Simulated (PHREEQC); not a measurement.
PHREEQC input (ion-association model, wateq4f.dat):

```
SOLUTION 1
  temp 20
  units mol/kgw
  pH 7 charge
  S(6) 0.23
  Ni 0.23
END
```

Output (species under 1e-10 mol/kgw left out):

```
Initial solution 1.

-----------------------------Solution composition------------------------------

	Elements           Molality       Moles

	Ni                2.300e-01   2.300e-01
	S(6)              2.300e-01   2.300e-01

----------------------------Description of solution----------------------------

                                       pH  =   6.014      Charge balance
                                       pe  =   4.000
                        Activity of water  =   0.994
                 Ionic strength (mol/kgw)  =   4.278e-01
                       Mass of water (kg)  =   1.000e+00
                 Total alkalinity (eq/kg)  =  -1.115e-14
                       Temperature (°C)  =  20.00
                  Electrical balance (eq)  =   1.615e-09
 Percent error, 100*(Cat-|An|)/(Cat+|An|)  =   0.00
                               Iterations  =   7
                                  Total H  = 1.110124e+02
                                  Total O  = 5.642622e+01

----------------------------Distribution of species----------------------------

                                               Log       Log       Log    mole V
   Species          Molality    Activity  Molality  Activity     Gamma  cm³/mol

   H+              1.256e-06   9.686e-07    -5.901    -6.014    -0.113      0.00
   OH-             1.077e-08   6.969e-09    -7.968    -8.157    -0.189     (0)
   H2O             5.551e+01   9.943e-01     1.744    -0.002     0.000     18.05
Ni            2.300e-01
   NiSO4           1.224e-01   1.351e-01    -0.912    -0.869     0.043     (0)
   Ni+2            1.069e-01   3.082e-02    -0.971    -1.511    -0.540     (0)
   Ni(SO4)2-2      6.178e-04   1.780e-04    -3.209    -3.749    -0.540     (0)
   NiOH+           4.169e-06   3.054e-06    -5.380    -5.515    -0.135     (0)
   Ni(OH)2         2.943e-09   3.248e-09    -8.531    -8.488     0.043     (0)
S(6)          2.300e-01
   NiSO4           1.224e-01   1.351e-01    -0.912    -0.869     0.043     (0)
   SO4-2           1.063e-01   2.349e-02    -0.973    -1.629    -0.656     (0)
   Ni(SO4)2-2      6.178e-04   1.780e-04    -3.209    -3.749    -0.540     (0)
   HSO4-           2.929e-06   1.988e-06    -5.533    -5.702    -0.168     (0)

------------------------------Saturation indices-------------------------------

  Phase               SI** log IAP   log K(293 K,   1 atm)

  Bunsenite        -2.23     10.51   12.75  NiO
  H2(g)           -20.03    -23.16   -3.13  H2
  H2O(g)           -1.64     -0.00    1.64  H2O
  Morenosite       -0.76     -3.16   -2.40  NiSO4:7H2O
  Ni(OH)2           0.09     10.51   10.42  Ni(OH)2
  Ni4(OH)6SO4      -3.61     28.39   32.00  Ni4(OH)6SO4
  O2(g)           -44.86    -47.71   -2.85  O2
  Retgersite       -1.10     -3.16   -2.05  NiSO4:6H2O

**For a gas, SI = log10(fugacity). Fugacity = pressure * phi / 1 atm.
  For ideal gases, phi = 1.
```

This is a speciation only: nothing precipitates in the calculation. The solution is supersaturated, for example in Ni(OH)2, so a real one may precipitate; this is no full list. Rows of some solids may be left out of the saturation table. The pe isn't typed and stays at its default of 4, so the indices of metals, sulfur and redox gases mean little.
